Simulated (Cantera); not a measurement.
Thermodynamics of thermal oxidation and active oxidation of silicon, feed Si + O2 + H2

Feed: 1 mol Si, 0.6 mol O2, a varied amount of H2, at 0.500 Pa.

Cantera equilibrium calculation (NASA polynomials, part measured and part estimated; ideal gas, pure solids and liquids). Candidate condensed phases: H2O, Si, SiO2; 18 gas species. Mutual solubility and eutectic melting of coexisting phases are not modelled. The tables hold silica as quartz up to 1696 K and as liquid above; real silica turns to tridymite and cristobalite and melts near 1996 K. Kinetics and transport are ignored.

Stable condensed phases:

```
T in °C \ n(H2) in mol
         1.1 1.7 2.8 4.6 7.4  12  19  31  50  81 130
   1725    A   A   A   A   A   A   A   A   A   A   A
   1625    A   A   A   A   A   A   A   A   A   A   A
   1525    A   A   A   A   A   A   A   A   A   A   A
   1425    B   A   A   A   A   A   A   A   A   A   A
   1325    B   B   B   B   A   A   A   A   A   A   A
   1225    B   B   B   B   B   B   B   A   A   A   A
   1125    B   B   B   B   B   B   B   B   B   B   A
   1025    B   B   B   B   B   B   B   B   B   B   B
    925    C   C   C   C   B   B   B   B   B   B   B
```

A: gas only; B: SiO2; C: Si + SiO2.
